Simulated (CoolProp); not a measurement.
The fluid at 557.5 K and 0.134 MPa is throttled through a valve to 0.00766 MPa with no heat exchange. The same conditions are run with several fluids, on thermodynamics alone (safety and materials aside).

The numbers come from the reference Helmholtz-energy equation of state of each fluid (n-dodecane: Lemmon 2004; ethane: Bücker 2006; hexamethyldisiloxane (MM): Thol 2016; methanol: de Reuck 1993; n-butane: Bücker 2006) in CoolProp.

```csv
fluid,temperature change (K),final density (kg/m³)
n-dodecane,-2.0,0.283
ethane,-0.3,0.0497
hexamethyldisiloxane (MM),-0.9,0.269
methanol,-0.9,0.0530
n-butane,-0.5,0.0962
```
